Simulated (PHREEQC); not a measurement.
Consider water at 11 °C with 180 mmol/kgw CuCl2 and 0.047 mmol/kgw NaCl. Closed to the air; pH follows from the charge balance.

All values are PHREEQC results (ion-association model, wateq4f.dat), not measurements.

Give the saturation index SI = log(IAP/K) of Tenorite (CuO), Cu(OH)2 (Cu(OH)2), Atacamite (Cu2(OH)3Cl), before anything precipitates. Which could form?

Tenorite -0.93; Cu(OH)2 -1.95; Atacamite +1.50. Supersaturated: Atacamite. (pH 4.32.)

At this temperature some constants are extrapolated from 25 °C, and those without enthalpy data are left unchanged.
